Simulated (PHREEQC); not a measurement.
PHREEQC input (ion-association model, wateq4f.dat):

```
SOLUTION 1
  temp 30
  units mol/kgw
  pH 7 charge
  S(6) 0.05893
  Li 0.00166
  Mn(2) 0.057
END
```

Output:

```
Initial solution 1.

-----------------------------Solution composition------------------------------

	Elements           Molality       Moles

	Li                1.660e-03   1.660e-03
	Mn(2)             5.700e-02   5.700e-02
	S(6)              5.893e-02   5.893e-02

----------------------------Description of solution----------------------------

                                       pH  =   3.108      Charge balance
                                       pe  =   4.000
                        Activity of water  =   0.998
                 Ionic strength (mol/kgw)  =   1.321e-01
                       Mass of water (kg)  =   1.000e+00
                 Total alkalinity (eq/kg)  =  -2.200e-03
                       Temperature (°C)  =  30.00
                  Electrical balance (eq)  =   4.578e-14
 Percent error, 100*(Cat-|An|)/(Cat+|An|)  =   0.00
                               Iterations  =  10
                                  Total H  = 1.110146e+02
                                  Total O  = 5.574194e+01

----------------------------Distribution of species----------------------------

                                               Log       Log       Log    mole V
   Species          Molality    Activity  Molality  Activity     Gamma  cm³/mol

   H+              9.603e-04   7.805e-04    -3.018    -3.108    -0.090      0.00
   OH-             2.507e-11   1.851e-11   -10.601   -10.733    -0.132     (0)
   H2O             5.551e+01   9.984e-01     1.744    -0.001     0.000     18.09
H(0)          7.968e-18
   H2              3.984e-18   4.107e-18   -17.400   -17.386     0.013     (0)
Li            1.660e-03
   Li+             1.582e-03   1.231e-03    -2.801    -2.910    -0.109     (0)
   LiSO4-          7.775e-05   5.939e-05    -4.109    -4.226    -0.117     (0)
Mn(2)         5.700e-02
   Mn+2            3.224e-02   1.183e-02    -1.492    -1.927    -0.435     (0)
   MnSO4           2.476e-02   2.553e-02    -1.606    -1.593     0.013     (0)
   MnOH+           7.603e-10   5.808e-10    -9.119    -9.236    -0.117     (0)
   Mn(OH)3-        5.137e-28   3.924e-28   -27.289   -27.406    -0.117     (0)
O(0)          0.000e+00
   O2              0.000e+00   0.000e+00   -56.035   -56.021     0.013     (0)
S(6)          5.893e-02
   SO4-2           3.285e-02   1.105e-02    -1.483    -1.957    -0.473     (0)
   MnSO4           2.476e-02   2.553e-02    -1.606    -1.593     0.013     (0)
   HSO4-           1.240e-03   9.371e-04    -2.907    -3.028    -0.122     (0)
   LiSO4-          7.775e-05   5.939e-05    -4.109    -4.226    -0.117     (0)

------------------------------Saturation indices-------------------------------

  Phase               SI** log IAP   log K(303 K,   1 atm)

  Birnessite      -25.10     18.50   43.60  MnO2
  H2(g)           -14.22    -17.39   -3.17  H2
  H2O(g)           -1.38     -0.00    1.38  H2O
  Hausmannite     -32.74     27.08   59.81  Mn3O4
  Manganite       -13.95     11.39   25.34  MnOOH
  MnSO4            -6.37     -3.88    2.48  MnSO4
  Nsutite         -24.06     18.50   42.56  MnO2
  O2(g)           -53.09    -56.02   -2.93  O2
  Pyrochroite     -10.91      4.29   15.20  Mn(OH)2
  Pyrolusite      -22.09     18.50   40.59  MnO2

**For a gas, SI = log10(fugacity). Fugacity = pressure * phi / 1 atm.
  For ideal gases, phi = 1.
```

This is a speciation only: nothing precipitates in the calculation. Rows of some solids may be left out of the saturation table. The pe isn't typed and stays at its default of 4, so the indices of metals, sulfur and redox gases mean little.
